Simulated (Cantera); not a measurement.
An adiabatic, constant-pressure homogeneous reactor starts with C2H4 : O2 : N2 = 1 : 6.82 : 25.6 (molar parts), equivalence ratio 0.44, at 1573 K and 100000 Pa. Integrator tolerance rtol = 1e-08.

Model: GRI-Mech 3.0 (53 species, 325 reactions), integrated in Cantera. GRI-Mech 3.0 was tuned for natural gas; its chemistry of ethylene as a main component is partial and can be far from experiment.

Task: What does this change do: 0.084 parts H2 added?

Result: 
| quantity | before | after |
|---|---|---|
| time of steepest temperature rise | 33.4 µs | 30.1 µs |
| temperature at 0.300 s | 2461 K | 2469 K |
| equilibrium temperature | 2461 K | 2469 K |
| x(C2H4) at 0.300 s | <1e-12 (gas-phase equilibrium <1e-12) | <1e-12 (gas-phase equilibrium <1e-12) |
| x(O2) at 0.300 s | 0.105 (gas-phase equilibrium 0.105) | 0.104 (gas-phase equilibrium 0.104) |
| x(CH4) at 0.300 s | <1e-12 (gas-phase equilibrium <1e-12) | <1e-12 (gas-phase equilibrium <1e-12) |
| x(C2H2) at 0.300 s | <1e-12 (gas-phase equilibrium <1e-12) | <1e-12 (gas-phase equilibrium <1e-12) |
| x(NO) at 0.300 s | 0.0149 (gas-phase equilibrium 0.0149) | 0.0150 (gas-phase equilibrium 0.0150) |
| x(CO2) at 0.300 s | 0.0544 (gas-phase equilibrium 0.0544) | 0.0540 (gas-phase equilibrium 0.0540) |

Task: What does this change do: C2H4 1 to 1.3 parts?

Result: 
```json
[
 {"quantity": "time of steepest temperature rise", "before": "33.4 µs", "after": "30.6 µs"},
 {"quantity": "temperature at 0.300 s", "before": "2461 K", "after": "2606 K"},
 {"quantity": "equilibrium temperature", "before": "2461 K", "after": "2606 K"},
 {"quantity": "x(C2H4) at 0.300 s", "before": "<1e-12 (gas-phase equilibrium <1e-12)", "after": "<1e-12 (gas-phase equilibrium <1e-12)"},
 {"quantity": "x(O2) at 0.300 s", "before": "0.105 (gas-phase equilibrium 0.105)", "after": "0.0791 (gas-phase equilibrium 0.0791)"},
 {"quantity": "x(CH4) at 0.300 s", "before": "<1e-12 (gas-phase equilibrium <1e-12)", "after": "<1e-12 (gas-phase equilibrium <1e-12)"},
 {"quantity": "x(C2H2) at 0.300 s", "before": "<1e-12 (gas-phase equilibrium <1e-12)", "after": "<1e-12 (gas-phase equilibrium <1e-12)"},
 {"quantity": "x(NO) at 0.300 s", "before": "0.0149 (gas-phase equilibrium 0.0149)", "after": "0.0164 (gas-phase equilibrium 0.0164)"},
 {"quantity": "x(CO2) at 0.300 s", "before": "0.0544 (gas-phase equilibrium 0.0544)", "after": "0.0619 (gas-phase equilibrium 0.0619)"}
]
```
